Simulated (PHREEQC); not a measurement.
A solution holds 0.005 mol/kgw HF, 0.011 mol/kgw NaF, 0.00087 mol/kgw H2SiF6 and 0.0037 mol/kgw H3PO4, at 50 °C. Closed to the air; pH follows from the charge balance.

Computed with PHREEQC (ion-association model, wateq4f.dat).

Question: Give the saturation index SI = log(IAP/K) of Chalcedony (SiO2), Quartz (SiO2), SiO2(a) (SiO2), before anything precipitates. Which could form?

Answer: Chalcedony -3.03; Quartz -2.67; SiO2(a) -3.79. All of them are undersaturated. (pH 3.18.)

H3PO4, which wateq4f.dat lacks, is added to it with the constant of phreeqc.dat. Constants without temperature data keep their 25 °C values here. SiF6-2 is the database's only silicon fluoride.
